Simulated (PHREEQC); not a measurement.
Part of a PHREEQC output (ion-association model, phreeqc.dat) (species under 1e-09 mol/kgw left out):

```
Initial solution 1.

-----------------------------Solution composition------------------------------

	Elements           Molality       Moles

	Ca                5.289e-05   5.289e-05
	Cl                2.663e-02   2.663e-02
	Cu(2)             2.518e-03   2.518e-03
	Fe(3)             2.561e-04   2.561e-04
	K                 3.657e-03   3.657e-03
	Mg                1.094e-03   1.094e-03
	Mn(2)             1.695e-05   1.695e-05
	N(5)              1.363e-05   1.363e-05
	Na                7.960e-02   7.960e-02
	S(6)              3.092e-02   3.092e-02
	Zn                1.713e-04   1.713e-04

----------------------------Description of solution----------------------------

                                       pH  =   4.110
                                       pe  =   9.000
    Specific Conductance (µS/cm,  25°C)  = 8099
                        Density (g/cm³)  =   1.00226
                               Volume (L)  =   1.00384
                        Activity of water  =   0.998
                 Ionic strength (mol/kgw)  =   1.105e-01
                       Mass of water (kg)  =   1.000e+00
                 Total alkalinity (eq/kg)  =  -3.524e-04
                       Temperature (°C)  =  25.00
                  Electrical balance (eq)  =   3.098e-03
 Percent error, 100*(Cat-|An|)/(Cat+|An|)  =   1.87
                               Iterations  =   8
                                  Total H  = 1.110130e+02
                                  Total O  = 5.563027e+01

----------------------------Distribution of species----------------------------

                                               Log       Log       Log    mole V
   Species          Molality    Activity  Molality  Activity     Gamma  cm³/mol

   H+              9.452e-05   7.762e-05    -4.024    -4.110    -0.086      0.00
   H2O             5.551e+01   9.976e-01     1.744    -0.001     0.000     18.07
Ca            5.289e-05
   Ca+2            3.298e-05   1.252e-05    -4.482    -4.902    -0.420    -17.40
   CaSO4           1.990e-05   2.042e-05    -4.701    -4.690     0.011      7.50
   CaHSO4+         1.343e-08   1.042e-08    -7.872    -7.982    -0.110     (0)
Cl            2.663e-02
   Cl-             2.658e-02   2.019e-02    -1.575    -1.695    -0.120     18.35
   CuCl+           4.020e-05   3.063e-05    -4.396    -4.514    -0.118      0.97
   ZnCl+           2.281e-06   1.738e-06    -5.642    -5.760    -0.118    -14.10
   FeCl+2          5.034e-07   1.833e-07    -6.298    -6.737    -0.439     (0)
   MnCl+           4.207e-07   3.268e-07    -6.376    -6.486    -0.110     -2.92
   CuCl2           3.238e-07   3.321e-07    -6.490    -6.479     0.011     31.02
   ZnCl2           3.582e-08   3.674e-08    -7.446    -7.435     0.011    102.03
   FeCl2+          2.128e-08   1.653e-08    -7.672    -7.782    -0.110     (0)
   MnCl2           2.807e-09   2.879e-09    -8.552    -8.541     0.011     85.89
   ZnCl3-          1.092e-09   8.321e-10    -8.962    -9.080    -0.118     16.41
Cu(2)         2.518e-03
   Cu+2            1.448e-03   5.639e-04    -2.839    -3.249    -0.410    -25.93
   CuSO4           1.029e-03   1.055e-03    -2.988    -2.977     0.011     13.09
   CuCl+           4.020e-05   3.063e-05    -4.396    -4.514    -0.118      0.97
   CuCl2           3.238e-07   3.321e-07    -6.490    -6.479     0.011     31.02
   CuOH+           9.509e-08   7.247e-08    -7.022    -7.140    -0.118     (0)
   Cu2(OH)2+2      6.349e-09   2.298e-09    -8.197    -8.639    -0.441     (0)
   Cu(OH)2         1.897e-09   1.946e-09    -8.722    -8.711     0.011     (0)
Fe(3)         2.561e-04
   Fe(OH)2+        1.357e-04   1.062e-04    -3.867    -3.974    -0.107     (0)
   FeOH+2          6.852e-05   2.495e-05    -4.164    -4.603    -0.439     (0)
   FeSO4+          3.890e-05   3.022e-05    -4.410    -4.520    -0.110     (0)
   Fe(SO4)2-       7.814e-06   6.061e-06    -5.107    -5.217    -0.110     (0)
   Fe+3            1.769e-06   3.007e-07    -5.752    -6.522    -0.770     (0)
   Fe2(OH)2+4      9.765e-07   1.676e-08    -6.010    -7.776    -1.765     (0)
   FeCl+2          5.034e-07   1.833e-07    -6.298    -6.737    -0.439     (0)
   Fe3(OH)4+5      2.132e-07   3.718e-10    -6.671    -9.430    -2.759     (0)
   Fe(OH)3         1.714e-07   1.758e-07    -6.766    -6.755     0.011     (0)
   FeCl2+          2.128e-08   1.653e-08    -7.672    -7.782    -0.110     (0)
   FeHSO4+2        1.736e-08   6.282e-09    -7.761    -8.202    -0.441     (0)
K             3.657e-03
   K+              3.443e-03   2.605e-03    -2.463    -2.584    -0.121      9.25
   KSO4-           2.145e-04   1.678e-04    -3.669    -3.775    -0.107     34.39
Mg            1.094e-03
   Mg+2            5.976e-04   2.370e-04    -3.224    -3.625    -0.402    -21.11
   MgSO4           4.965e-04   5.093e-04    -3.304    -3.293     0.011      5.84
Mn(2)         1.695e-05
   Mn+2            1.021e-05   3.974e-06    -4.991    -5.401    -0.410    -18.07
   MnSO4           6.315e-06   6.477e-06    -5.200    -5.189     0.011     22.54
   MnCl+           4.207e-07   3.268e-07    -6.376    -6.486    -0.110     -2.92
   MnCl2           2.807e-09   2.879e-09    -8.552    -8.541     0.011     85.89
N(5)          1.363e-05
   NO3-            1.363e-05   1.016e-05    -4.866    -4.993    -0.128     29.78
Na            7.960e-02
   Na+             7.612e-02   5.933e-02    -1.119    -1.227    -0.108     -1.07
   NaSO4-          3.484e-03   2.725e-03    -2.458    -2.565    -0.107     16.46
S(6)          3.092e-02
   SO4-2           2.543e-02   9.166e-03    -1.595    -2.038    -0.443     15.65
   NaSO4-          3.484e-03   2.725e-03    -2.458    -2.565    -0.107     16.46
   CuSO4           1.029e-03   1.055e-03    -2.988    -2.977     0.011     13.09
   MgSO4           4.965e-04   5.093e-04    -3.304    -3.293     0.011      5.84
   KSO4-           2.145e-04   1.678e-04    -3.669    -3.775    -0.107     34.39
   HSO4-           8.919e-05   6.918e-05    -4.050    -4.160    -0.110     40.55
   ZnSO4           6.702e-05   6.874e-05    -4.174    -4.163     0.011     21.71
   FeSO4+          3.890e-05   3.022e-05    -4.410    -4.520    -0.110     (0)
   CaSO4           1.990e-05   2.042e-05    -4.701    -4.690     0.011      7.50
   Zn(SO4)2-2      1.415e-05   5.122e-06    -4.849    -5.291    -0.441    -11.18
   Fe(SO4)2-       7.814e-06   6.061e-06    -5.107    -5.217    -0.110     (0)
   MnSO4           6.315e-06   6.477e-06    -5.200    -5.189     0.011     22.54
   FeHSO4+2        1.736e-08   6.282e-09    -7.761    -8.202    -0.441     (0)
   CaHSO4+         1.343e-08   1.042e-08    -7.872    -7.982    -0.110     (0)
Zn            1.713e-04
   Zn+2            8.785e-05   3.199e-05    -4.056    -4.495    -0.439    -24.66
   ZnSO4           6.702e-05   6.874e-05    -4.174    -4.163     0.011     21.71
   Zn(SO4)2-2      1.415e-05   5.122e-06    -4.849    -5.291    -0.441    -11.18
   ZnCl+           2.281e-06   1.738e-06    -5.642    -5.760    -0.118    -14.10
   ZnCl2           3.582e-08   3.674e-08    -7.446    -7.435     0.011    102.03
   ZnCl3-          1.092e-09   8.321e-10    -8.962    -9.080    -0.118     16.41

------------------------------Saturation indices-------------------------------

  Phase               SI** log IAP   log K(298 K,   1 atm)

  Fe(OH)3(a)        0.91      5.81    4.89  Fe(OH)3
  Goethite          6.81      5.81   -1.00  FeOOH
  Gypsum           -2.36     -6.94   -4.58  CaSO4:2H2O
  H2(g)           -26.27    -29.37   -3.10  H2
  H2O(g)           -1.50     -0.00    1.50  H2O
  Halite           -4.49     -2.92    1.57  NaCl
  Hausmannite     -26.36     34.67   61.03  Mn3O4
  Hematite         15.62     11.61   -4.01  Fe2O3
  Jarosite-K        7.64     -1.57   -9.21  KFe3(SO4)2(OH)6
  Manganite        -9.41     15.93   25.34  MnOOH
  O2(g)           -30.75    -33.64   -2.89  O2
  Pyrochroite     -12.38      2.82   15.20  Mn(OH)2
  Pyrolusite      -12.34     29.04   41.38  MnO2:H2O
  Sylvite          -5.18     -4.28    0.90  KCl
  Zn(OH)2(e)       -7.78      3.72   11.50  Zn(OH)2

**For a gas, SI = log10(fugacity). Fugacity = pressure * phi / 1 atm.
  For ideal gases, phi = 1.
```

What share of the Cu does its main species hold, and what mean charge does dissolved Cu carry?

Cu+2 holds 58 % of the Cu; over all its species the charge per Cu is 1.17.

Precipitation was switched off in this run. Saturation is exceeded, for instance for Jarosite-K, Fe(OH)3(a); the values hold only as long as no solid forms. Species that the database lacks are ignored. Rows of some solids may be left out of the saturation table.
